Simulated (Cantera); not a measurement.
A closed system holds: 1 mol n-butane, 0.074 mol NH₃, 3.5 mol N₂, equilibrated at 2377 °C and 4.30 bar.

Method: chemical equilibrium by Gibbs-energy minimisation in Cantera with the NASA 1993 tables (ideal gas, pure condensed phases). Candidate condensed phases: C, C₆H₆, C₇H₈, C₈H₁₈; 92 gas species. Kinetics and transport are ignored.

Base state: H₂ 0.541, N₂ 0.380, HCN 0.0457, H 0.0166, C₂H₂ (acetylene) 0.0106, HNC 0.00629, CH₄ 0.000150, CN 9.91e-5 (mole fractions); condensed: C(graphite).

Question: What changes in the equilibrium state with this change: temperature from 2377 °C to 2002 °C?

Answer: 
```tsv
species	before	after
H₂	0.541	0.576
N₂	0.380	0.399
HCN	0.0457	0.0183
H	0.0166	0.00311
C₂H₂ (acetylene)	0.0106	0.00219
C₂H	3.16e-5	5.01e-7
C₄H₂	8.64e-5	3.42e-6
CN	9.91e-5	4.01e-6
C₂H₂ (vinylidene)	1.33e-5	7.38e-7
C(graphite), mol	3.35	3.79
```

Question: What changes in the equilibrium state with this change: n-butane replaced by acetone?

Answer: 
| species | before | after |
|---|---|---|
| N₂ | 0.380 | 0.436 |
| H₂ | 0.541 | 0.367 |
| CO | 0 | 0.130 |
| C₂H₂ (acetylene) | 0.0106 | 0.00720 |
| H | 0.0166 | 0.0137 |
| HCN | 0.0457 | 0.0403 |
| CH₄ | 0.000150 | 6.91e-5 |
| C₂H₄ | 1.09e-5 | 5.00e-6 |
| CH₃ | 8.02e-5 | 4.48e-5 |
| C(graphite), mol | 3.35 | 1.53 |
The feed counts by its element totals alone. Further candidate phases: H₂O.

Question: What changes in the equilibrium state with this change: n-butane replaced by C₂H₅OH?

Answer: 
| species | before | after |
|---|---|---|
| N₂ | 0.380 | 0.436 |
| H₂ | 0.541 | 0.367 |
| CO | 0 | 0.130 |
| C₂H₂ (acetylene) | 0.0106 | 0.00720 |
| H | 0.0166 | 0.0137 |
| HCN | 0.0457 | 0.0403 |
| CH₄ | 0.000150 | 6.91e-5 |
| C₂H₄ | 1.09e-5 | 5.00e-6 |
| C(graphite), mol | 3.35 | 0.530 |
Further candidate phases: H₂O.
